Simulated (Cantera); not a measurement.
Input (Python, Cantera):

```python
import numpy as np
import cantera as ct

gas = ct.Solution("gri30.yaml")
gas.TPX = 350, 370000, {'C2H6': 1, 'O2': 4.4, 'N2': 13.2}
flame = ct.FreeFlame(gas, width=0.016)
flame.set_refine_criteria(ratio=3, slope=0.08, curve=0.16)
flame.transport_model = "mixture-averaged"
flame.solve(loglevel=0, auto=True)
z, T = flame.grid, flame.T
thick = (T[-1] - T[0]) / np.gradient(T, z).max()
show = ['C2H6', 'O2', 'H2', 'HO2', 'H2O2', 'CH2']
print(f"laminar burning velocity  {flame.velocity[0] * 100:.3f} cm/s")
print(f"burnt temperature         {T[-1]:.1f} K")
print(f"thermal thickness         {thick * 1e3:.4f} mm")
print(f"grid points               {len(z)}")
z0 = z[flame.heat_release_rate.argmax()]
print(f"{'z/mm':>9s}{'T/K':>9s}{'u/(m/s)':>9s}" + "".join(f"{s:>11s}" for s in show))
rows = []
for k in (-3, -2, -1.5, -1, -0.5, -0.25, 0, 0.25, 0.5, 1, 2, 4, 8):
    zz = z0 + k * thick
    rows.append([k * thick, np.interp(zz, z, T), np.interp(zz, z, flame.velocity),
                 *(np.interp(zz, z, flame.X[gas.species_index(s)]) for s in show)])
    print(f"{rows[-1][0] * 1e3:9.3f}{rows[-1][1]:9.1f}{rows[-1][2]:9.3f}" + "".join(f"{x:11.3e}" for x in rows[-1][3:]))
```

It prints:

```
laminar burning velocity  44.839 cm/s
burnt temperature         2292.9 K
thermal thickness         0.1099 mm
grid points               153
     z/mm      T/K  u/(m/s)       C2H6         O2         H2        HO2       H2O2        CH2
   -0.330    350.3    0.449  5.374e-02  2.364e-01  5.055e-04  1.007e-07  1.933e-07  9.980e-23
   -0.220    352.2    0.452  5.368e-02  2.361e-01  1.337e-03  7.532e-07  1.430e-06  9.067e-21
   -0.165    360.3    0.463  5.354e-02  2.352e-01  2.416e-03  3.969e-06  7.125e-06  8.254e-19
   -0.110    425.0    0.549  5.233e-02  2.291e-01  4.623e-03  3.943e-05  5.248e-05  6.169e-16
   -0.055    848.9    1.120  3.845e-02  1.891e-01  8.080e-03  5.087e-04  2.656e-04  1.415e-09
   -0.027   1290.6    1.732  1.771e-02  1.445e-01  9.731e-03  6.462e-04  2.084e-04  1.158e-06
    0.000   1721.4    2.339  1.246e-03  9.627e-02  9.411e-03  2.957e-04  5.313e-06  2.841e-05
    0.027   1912.6    2.593  2.901e-06  7.034e-02  6.307e-03  5.390e-05  1.088e-06  8.358e-06
    0.055   1995.0    2.689  1.746e-09  6.102e-02  4.812e-03  2.883e-05  8.270e-07  4.448e-07
    0.110   2093.7    2.801  1.293e-14  5.440e-02  3.879e-03  1.764e-05  6.074e-07  1.654e-09
    0.220   2189.5    2.911  4.002e-21  5.015e-02  2.611e-03  9.647e-06  4.192e-07  3.526e-13
    0.440   2255.8    2.987  1.758e-27  4.774e-02  1.440e-03  5.759e-06  3.119e-07  7.138e-15
    0.879   2285.8    3.021  6.397e-28  4.670e-02  8.933e-04  4.648e-06  2.830e-07  3.052e-16
```

Detailed kinetics in Cantera: GRI-Mech 3.0 (53 species, 325 reactions). Burning velocities carry a grid error of a few per cent, more on coarse grids.
